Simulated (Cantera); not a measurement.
Source: NASA polynomial tables (part measured, part estimated), evaluated in Cantera. Values are per mole of reaction as written; species without (g) are pure solids or liquids, kept so even where they would boil at 1 bar.

4 Ca + 2 SF4(g) → 4 CaF2 + S2(g), with ΔH° = -3248.8 kJ and ΔS° = -266.6 J/K at 300 K.

Problem. How far is the shortcut ΔG° ≈ ΔH°(300 K) − T·ΔS°(300 K) from the full temperature-dependent value at 573, 673, 773, 873, 973, 1073, 1173, 1273, 1373, 1473, 1573 K?

Solution. 
```tsv
T (K)	shortcut (kJ)	full (kJ)	difference (kJ)	difference in log10 K	condensed phases
573	-3096.0	-3100.7	4.6	-0.42	Ca(s), CaF2(s)
673	-3069.4	-3077.1	7.8	-0.60	Ca(s), CaF2(s)
773	-3042.7	-3053.8	11.1	-0.75	Ca(s), CaF2(s)
873	-3016.1	-3030.8	14.8	-0.88	Ca(s), CaF2(s)
973	-2989.4	-3008.5	19.1	-1.02	Ca(s), CaF2(s)
1073	-2962.8	-2986.7	24.0	-1.17	Ca(s), CaF2(s)
1173	-2936.1	-2963.8	27.7	-1.23	Ca(l), CaF2(s)
1273	-2909.5	-2940.0	30.6	-1.26	Ca(l), CaF2(s)
1373	-2882.8	-2916.9	34.1	-1.30	Ca(l), CaF2(s)
1473	-2856.1	-2895.1	38.9	-1.38	Ca(l), CaF2(s)
1573	-2829.5	-2875.0	45.5	-1.51	Ca(l), CaF2(s)
```
The shortcut ignores heat capacities and the phase changes listed.
